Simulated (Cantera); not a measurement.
Feed: 1 mol C, 1.3 mol CO2, 3.9 mol N2, at 170 Pa.

These are equilibrium values from Cantera (NASA tables, ideal gas, pure condensed phases), not measurements of a reactor. Candidate condensed phases: C; 24 gas species. Rates play no part.

x: gas mole fraction; n: condensed amount in mol.

| T (K) | x N2 | x CO | x CO2 | x O | x NO | x O2 | x N | n C(graphite) |
|---|---|---|---|---|---|---|---|---|
| 500 | 0.750 | 0.000492 | 0.250 | <1e-12 | <1e-12 | <1e-12 | <1e-12 | 0.999 |
| 650 | 0.729 | 0.0564 | 0.215 | <1e-12 | <1e-12 | <1e-12 | <1e-12 | 0.849 |
| 800 | 0.629 | 0.323 | 0.0484 | <1e-12 | <1e-12 | <1e-12 | <1e-12 | 0 |
| 950 | 0.629 | 0.323 | 0.0484 | <1e-12 | <1e-12 | <1e-12 | <1e-12 | 0 |
| 1100 | 0.629 | 0.323 | 0.0484 | <1e-12 | <1e-12 | <1e-12 | <1e-12 | 0 |
| 1250 | 0.629 | 0.323 | 0.0484 | <1e-12 | 1.08e-10 | <1e-12 | <1e-12 | 0 |
| 1400 | 0.629 | 0.323 | 0.0484 | 8.19e-11 | 5.04e-9 | 1.27e-11 | <1e-12 | 0 |
| 1550 | 0.629 | 0.323 | 0.0484 | 6.98e-9 | 1.11e-7 | 1.35e-9 | 4.03e-12 | 0 |
| 1700 | 0.629 | 0.323 | 0.0484 | (withheld) | (withheld) | (withheld) | (withheld) | 0 |
| 1850 | 0.629 | 0.323 | 0.0484 | (withheld) | (withheld) | (withheld) | (withheld) | 0 |
| 2000 | 0.629 | 0.323 | 0.0482 | 7.77e-5 | 7.15e-5 | 2.29e-5 | 1.74e-8 | 0 |
| 2150 | 0.628 | 0.324 | 0.0469 | 0.000705 | 0.000326 | 0.000221 | 1.30e-7 | 0 |

### Question
What belongs in the gaps?

### Answer

- 1700, x O: 2.71e-7
- 1700, x NO: 1.41e-6
- 1700, x O2: 6.24e-8
- 1700, x N: 1.07e-10
- 1850, x O: 5.79e-6
- 1850, x NO: 1.18e-5
- 1850, x O2: 1.53e-6
- 1850, x N: 1.67e-9
